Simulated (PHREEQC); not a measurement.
Part of a PHREEQC output (ion-association model, phreeqc.dat) (species under 1e-09 mol/kgw left out):

```
Initial solution 1.

-----------------------------Solution composition------------------------------

	Elements           Molality       Moles

	Cl                6.510e-01   6.510e-01
	K                 7.100e-02   7.100e-02
	S(6)              2.800e-04   2.800e-04
	Zn                2.900e-01   2.900e-01

----------------------------Description of solution----------------------------

                                       pH  =   3.376      Charge balance
                                       pe  =   4.000
    Specific Conductance (µS/cm,  25°C)  = 40742
                        Density (g/cm³)  =   1.03501
                               Volume (L)  =   1.00949
                        Activity of water  =   0.985
                 Ionic strength (mol/kgw)  =   7.666e-01
                       Mass of water (kg)  =   1.000e+00
                 Total alkalinity (eq/kg)  =  -5.600e-04
                       Temperature (°C)  =  25.00
                  Electrical balance (eq)  =  -1.534e-13
 Percent error, 100*(Cat-|An|)/(Cat+|An|)  =  -0.00
                               Iterations  =  14
                                  Total H  = 1.110130e+02
                                  Total O  = 5.550734e+01

----------------------------Distribution of species----------------------------

                                               Log       Log       Log    mole V
   Species          Molality    Activity  Molality  Activity     Gamma  cm³/mol

   H+              5.599e-04   4.204e-04    -3.252    -3.376    -0.124      0.00
   H2O             5.551e+01   9.848e-01     1.744    -0.007     0.000     18.07
Cl            6.510e-01
   Cl-             5.351e-01   3.334e-01    -0.272    -0.477    -0.205     18.84
   ZnCl+           5.664e-02   3.511e-02    -1.247    -1.455    -0.208    -16.26
   ZnCl2           1.027e-02   1.226e-02    -1.988    -1.912     0.077    102.03
   ZnCl3-          7.397e-03   4.585e-03    -2.131    -2.339    -0.208     11.83
   ZnCl4-2         4.140e-03   7.662e-04    -2.383    -3.116    -0.733    150.83
   ZnOHCl          8.480e-07   1.012e-06    -6.072    -5.995     0.077     (0)
K             7.100e-02
   K+              7.099e-02   4.367e-02    -1.149    -1.360    -0.211      9.72
   KSO4-           9.174e-06   6.133e-06    -5.037    -5.212    -0.175     34.90
S(6)          2.800e-04
   ZnSO4           1.537e-04   1.833e-04    -3.813    -3.737     0.077     21.71
   SO4-2           1.159e-04   1.999e-05    -3.936    -4.699    -0.763     17.70
   KSO4-           9.174e-06   6.133e-06    -5.037    -5.212    -0.175     34.90
   HSO4-           1.079e-06   8.170e-07    -5.967    -6.088    -0.121     41.01
   Zn(SO4)2-2      9.061e-08   2.979e-08    -7.043    -7.526    -0.483     -4.25
Zn            2.900e-01
   Zn+2            2.114e-01   3.913e-02    -0.675    -1.408    -0.733    -24.06
   ZnCl+           5.664e-02   3.511e-02    -1.247    -1.455    -0.208    -16.26
   ZnCl2           1.027e-02   1.226e-02    -1.988    -1.912     0.077    102.03
   ZnCl3-          7.397e-03   4.585e-03    -2.131    -2.339    -0.208     11.83
   ZnCl4-2         4.140e-03   7.662e-04    -2.383    -3.116    -0.733    150.83
   ZnSO4           1.537e-04   1.833e-04    -3.813    -3.737     0.077     21.71
   ZnOHCl          8.480e-07   1.012e-06    -6.072    -5.995     0.077     (0)
   ZnOH+           1.327e-07   1.005e-07    -6.877    -6.998    -0.121     (0)
   Zn(SO4)2-2      9.061e-08   2.979e-08    -7.043    -7.526    -0.483     -4.25

------------------------------Saturation indices-------------------------------

  Phase               SI** log IAP   log K(298 K,   1 atm)

  H2(g)           -14.80    -17.90   -3.10  H2
  H2O(g)           -1.51     -0.01    1.50  H2O
  O2(g)           -53.70    -56.59   -2.89  O2
  Sylvite          -2.74     -1.84    0.90  KCl
  Zn(OH)2(e)       -6.17      5.33   11.50  Zn(OH)2

**For a gas, SI = log10(fugacity). Fugacity = pressure * phi / 1 atm.
  For ideal gases, phi = 1.
```

### Question
What share of the Cl does its main species hold, and what mean charge does dissolved Cl carry?

### Answer
Cl- holds 82 % of the Cl; over all its species the charge per Cl is -0.76.

No solid was allowed to form. Caution: at this ionic strength the ion-association model is outside its range; a Pitzer model would be the better tool where its parameters exist. Complexes and solids missing from the database can't appear. Rows of some solids may be left out of the saturation table. The pe isn't typed and stays at its default of 4, so the indices of metals, sulfur and redox gases mean little. The printed conductance leaves out ions that have no diffusion coefficient in the database.
